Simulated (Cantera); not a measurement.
What does this Cantera script print?

```python
import numpy as np
import cantera as ct

gas_names = """
    C CCL CCL2 CCL3 CCL4 CH CHCL CHCL3 CH2 CH2CL2 CH3 CH3CL CH4 C2 C2CL2 C2CL4 C2CL6 C2H C2HCL
    C2H2,acetylene C2H2,vinylidene C2H3,vinyl C2H4 C2H5 C2H6 C3 C3H3,propargyl C3H4,allene C3H4,propyne
    C3H4,cyclo- C3H5,allyl C3H6,propylene C3H6,cyclo- C3H7,n-propyl C3H7,i-propyl C3H8 C4 C4H2
    C4H4,1,3-cyclo- C4H6,butadiene C4H6,2-butyne C4H6,cyclo- C4H8,1-butene C4H8,cis2-buten
    C4H8,tr2-butene C4H8,isobutene C4H8,cyclo- C4H9,n-butyl C4H9,i-butyl C4H9,s-butyl C4H9,t-butyl
    C4H10,isobutane C4H10,n-butane C5 C5H6,1,3cyclo- C5H8,cyclo- C5H10,1-pentene C5H10,cyclo-
    C5H11,pentyl C5H11,t-pentyl C5H12,n-pentane C5H12,i-pentane CH3C(CH3)2CH3 C6H2 C6H5,phenyl C6H6
    C6H10,cyclo- C6H12,1-hexene C6H12,cyclo- C6H13,n-hexyl C7H7,benzyl C7H8 C7H14,1-heptene
    C7H15,n-heptyl C7H16,n-heptane C8H8,styrene C8H10,ethylbenz C8H16,1-octene C8H17,n-octyl
    C8H18,isooctane C8H18,n-octane C9H19,n-nonyl C10H8,naphthale C10H21,n-decyl C12H9,o-bipheny
    C12H10,bipheny CL CL2 H HCL H2
""".split()
cond_names = """
    C(gr) C6H6(L) C7H8(L) C8H18(L),n-octa
""".split()


def load(file, names, dense=False):
    # The tables refer to 1 bar. Condensed volumes are neglected.
    table = {s.name: s for s in ct.Species.list_from_file(file)}
    out = []
    for n in names:
        d = dict(table[n].input_data)
        d["thermo"] = dict(d["thermo"], **{"reference-pressure": 1e5})
        if dense:
            d["equation-of-state"] = {"model": "constant-volume", "density": "1e6 g/cm^3"}
        out.append(ct.Species.from_dict(d))
    return out


gas = ct.Solution(thermo="ideal-gas", species=load("nasa_gas.yaml", gas_names))
cond = {s.name: ct.Solution(thermo="fixed-stoichiometry", species=[s], name=s.name)
        for s in load("nasa_condensed.yaml", cond_names, dense=True)}
atoms = {
    'CCl4': {'C': 1, 'CL': 4},
    'H2': {'H': 2},
}
top_T = {'C(gr)': 4500}  # K; cautious upper limits of use, not melting points


def equilibrate(T, P, feed):
    n = {}
    for name, mol in feed.items():
        for a, k in atoms[name].items():
            n[a] = n.get(a, 0.0) + k * mol
    gas.TPX = T, P, n
    mass = sum(n.values()) * gas.mean_molecular_weight
    gas.equilibrate("TP")
    valid = [c for c in cond.values() if c.min_temp <= T <= top_T.get(c.name, c.max_temp)]
    mix = ct.Mixture([(gas, mass / gas.mean_molecular_weight)] + [(c, 0.0) for c in valid])
    mix.T, mix.P = T, P
    mix.equilibrate("TP", solver="vcs", rtol=1e-11, max_steps=5000)
    return mix


results = []
feed = {'CCl4': 1, 'H2': 0.35}  # mol
P = 10000  # Pa
for T in [2425, 2475, 2525, 2575, 2625, 2675, 2725, 2775, 2825, 2875]:
    mix = equilibrate(T, P, feed)
    results.append((T, P, feed, dict(zip(mix.species_names, mix.species_moles))))

top = {s: max(r[3][s] / sum(r[3][g] for g in gas_names) for r in results) for s in gas_names}
cols = sorted((s for s in top if top[s] > 1e-05), key=lambda s: -top[s])[:6]
seen = [c for c in cond_names if any(r[3].get(c, 0) > 1e-12 for r in results)]
print("log10 of partial pressures in bar; condensed amounts in mol")
print(f"{'T/K':>10s}" + "".join(f"{s[:9]:>10s}" for s in cols + seen))
for T, P, feed, n in results:
    ng = sum(n[g] for g in gas_names)
    print(f"{T:10.4g}" + "".join(f"{np.log10(max(n[s] / ng * P / 1e5, 1e-99)):10.3f}" for s in cols)
          + "".join(f"{n.get(c, 0):10.4g}" for c in seen))
```

It prints:

```
log10 of partial pressures in bar; condensed amounts in mol
       T/K        CL       HCL         H       CL2        H2        C3     C(gr)
      2425    -1.089    -1.755    -4.309    -3.081    -5.123    -6.827    0.9994
      2475    -1.087    -1.757    -4.115    -3.190    -4.934    -6.474    0.9994
      2525    -1.087    -1.759    -3.929    -3.295    -4.753    -6.136    0.9993
      2575    -1.086    -1.762    -3.751    -3.396    -4.580    -5.812    0.9991
      2625    -1.085    -1.766    -3.580    -3.494    -4.416    -5.500    0.9987
      2675    -1.085    -1.770    -3.417    -3.588    -4.260    -5.201    0.9981
      2725    -1.084    -1.777    -3.261    -3.679    -4.113    -4.913    0.9971
      2775    -1.083    -1.786    -3.114    -3.766    -3.977    -4.635    0.9952
      2825    -1.083    -1.798    -2.975    -3.850    -3.852    -4.368    0.9919
      2875    -1.082    -1.813    -2.845    -3.932    -3.739    -4.111    0.9863
```

These are equilibrium values from Cantera (NASA tables, ideal gas, pure condensed phases), not measurements of a reactor. The tables' values for CCl are old estimates; treat these amounts as uncertain.
